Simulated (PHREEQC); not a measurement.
0.049 mol of Pyrite (FeS2) reacts with 1 kg of water holding 0.00012 mol NaHCO3 and 0.0017 mol Na2SO4 at 25 °C by the database's rate law, with log area 1.2 (m² per mol), exponents 0.67, 0.5 (O2) and -0.11 (H+). Oxygen alone is held at its pressure in air (log pO2 = -0.68). No CO2 enters from the air. Solids allowed: Hematite. Others were left out.

Computed with PHREEQC (ion-association model, phreeqc.dat).

| time (s) | pH | dissolved Fe (mol/kgw) | dissolved S (mol/kgw) |
|---|---|---|---|
| 1250000 | 3.12 | 1.54e-10 | 0.00223 |
| 2500000 | 2.85 | 8.63e-10 | 0.00265 |
| 3750000 | 2.69 | 2.50e-9 | 0.00306 |
| 5000000 | 2.58 | 5.40e-9 | 0.00345 |
| 6250000 | 2.50 | 9.90e-9 | 0.00383 |
| 7500000 | 2.44 | 1.63e-8 | 0.00421 |
| 8750000 | 2.38 | 2.48e-8 | 0.00457 |
| 1.00e7 | 2.33 | 3.59e-8 | 0.00493 |
| 1.12e7 | 2.29 | 4.96e-8 | 0.00529 |
| 1.25e7 | 2.25 | 6.62e-8 | 0.00564 |
| 1.38e7 | 2.22 | 8.61e-8 | 0.00598 |
| 1.50e7 | 2.19 | 1.09e-7 | 0.00633 |
| 1.62e7 | 2.16 | 1.36e-7 | 0.00667 |
| 1.75e7 | 2.13 | 1.67e-7 | 0.00700 |
| 1.88e7 | 2.11 | 2.02e-7 | 0.00734 |
| 2.00e7 | 2.09 | 2.41e-7 | 0.00767 |

Hematite from the start (pH 3.12).

Species that the database lacks are ignored.
